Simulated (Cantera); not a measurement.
# Thermodynamics of sublimation and decomposition of ceramics, feed Si3N4 + C + N2

Feed: 1 mol Si3N4, 0.4 mol C, 0.55 mol N2.

These are equilibrium values from Cantera (NASA tables, ideal gas, pure condensed phases), not measurements of a reactor. Candidate condensed phases: C, Si, SiC, Si3N4; 20 gas species. Mutual solubility and eutectic melting of coexisting phases are not modelled. Kinetics and transport are ignored.

**Question.** Map the stable condensed phases over T = 1823, 1873, 1923, 1973, 2023, 2073, 2123, 2173, 2223, 2273, 2323, 2373, 2423, 2473 K and P in Pa = 1, 5.6, 32, 180, 1000, 5600, 32000, 180000, 1000000.

**Answer.** 
```
T in K \ P in Pa
               1     5.6      32     180    1000    5600   32000  180000 1000000
   2473        A       A       A       A       B       B       B       B       B
   2423        A       A       A       A       B       B       B       B       B
   2373        A       A       A       C       B       B       B       B       D
   2323        A       A       A       C       B       B       B       B       D
   2273        A       A       A       B       B       B       B       B       D
   2223        A       A       C       B       B       B       B       B       D
   2173        A       A       C       B       B       B       B       D       D
   2123        A       C       C       B       B       B       B       D       D
   2073        E       C       B       B       B       B       B       D       D
   2023        C       C       B       B       B       B       D       D       D
   1973        C       C       B       B       B       B       D       D       D
   1923        C       B       B       B       B       B       D       D       F
   1873        C       B       B       B       B       D       D       D       F
   1823        B       B       B       B       B       D       D       D       F
```
A: gas only; B: Si + SiC; C: SiC; D: SiC + Si3N4; E: C; F: C + Si3N4.
